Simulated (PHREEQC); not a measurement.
Predominance of Cd at 25 °C: total Cd 0.003 mol/kgw, in an inert sodium salt; pH is set by adding NaOH or an inert acid, and the ionic strength runs from 0.025 to 0.46 mol/kgw over the map. No CO2 enters from the air. The second axis is log10 of total C(4) in mol/kgw; Cd is present as Cd, under 0.21 atm of O2. Only these solids could form: Cd(OH)2, Otavite.  Each point names the form that holds most of the Cd.

The numbers come from PHREEQC with the ion-association model, wateq4f.dat.

```
log total C(4) | pH from 1 to 9 in steps of 0.67
    -1 | 1  1  1  1  1  1  2  2  2  2  2  2  2
 -1.33 | 1  1  1  1  1  1  2  2  2  2  2  2  2
 -1.67 | 1  1  1  1  1  1  2  2  2  2  2  2  2
    -2 | 1  1  1  1  1  1  2  2  2  2  2  2  2
 -2.33 | 1  1  1  1  1  1  1  2  2  2  2  2  2
 -2.67 | 1  1  1  1  1  1  1  2  2  2  2  2  2
    -3 | 1  1  1  1  1  1  1  1  1  1  1  1  3
 -3.33 | 1  1  1  1  1  1  1  1  1  1  1  1  3
 -3.67 | 1  1  1  1  1  1  1  1  1  1  1  1  3
    -4 | 1  1  1  1  1  1  1  1  1  1  1  1  3
 -4.33 | 1  1  1  1  1  1  1  1  1  1  1  1  3
 -4.67 | 1  1  1  1  1  1  1  1  1  1  1  1  3
    -5 | 1  1  1  1  1  1  1  1  1  1  1  1  3
```

Key: 1 = Cd+2, 2 = Otavite (solid), 3 = Cd(OH)2 (solid).

Phases and species missing from the database can't appear, and slow reactions may keep a real system off this map.
